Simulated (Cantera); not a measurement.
Input: 1 mol SiC, a varied amount of CO2, 37 mol N2, at 1375 K and 8.50 Pa.

Cantera equilibrium calculation (NASA polynomials, part measured and part estimated; ideal gas, pure solids and liquids). Candidate condensed phases: C, Si, SiC, SiO2, Si2N2O, Si3N4; 34 gas species. N2 is the only nitrogen source here; it is nearly inert below about 1500 K, so the nitride shown seldom forms there in practice. Mutual solubility and eutectic melting of coexisting phases are not modelled. The tables hold silica as quartz up to 1696 K and as liquid above; real silica turns to tridymite and cristobalite and melts near 1996 K. Equilibrium is a limit: real reactors are often held back by kinetics, nucleation or transport.

x: gas mole fraction; n: condensed amount in mol.

```
n(CO2) (mol)   x N2    x CO     x SiO     x CO2     x Si     x SiN  n SiC(s)  n Si2N2O(s)  n SiO2(β-quartz)
------------  -----  ------  --------  --------  -------  --------  --------  -----------  ----------------
0.48          0.978  0.0210  0.000636  4.37e-10  1.08e-7   2.26e-9     0.688          [?]                 0
0.63          0.972  0.0275  0.000699  6.85e-10  9.91e-8   2.07e-9     0.589          [?]                 0
0.83          0.963  0.0360  0.000769   1.08e-9  9.08e-8   1.89e-9     0.456          [?]                 0
1.1           0.952  0.0473  0.000849   1.71e-9  8.32e-8   1.72e-9     0.278          [?]                 0
1.4           0.939  0.0597  0.000925   2.52e-9  7.74e-8   1.59e-9    0.0787          [?]                 0
1.9           0.912  0.0718    0.0157   8.53e-7  4.68e-9  9.48e-11         0          [?]            0.0548
2.5           0.902  0.0854    0.0122   1.31e-6  2.81e-9  5.66e-11         0          [?]             0.500
```

### Question
Complete the blanks.

### Answer

- 0.48, n Si2N2O(s): 0.144
- 0.63, n Si2N2O(s): 0.192
- 0.83, n Si2N2O(s): 0.257
- 1.1, n Si2N2O(s): 0.345
- 1.4, n Si2N2O(s): 0.443
- 1.9, n Si2N2O(s): 0.155
- 2.5, n Si2N2O(s): 0
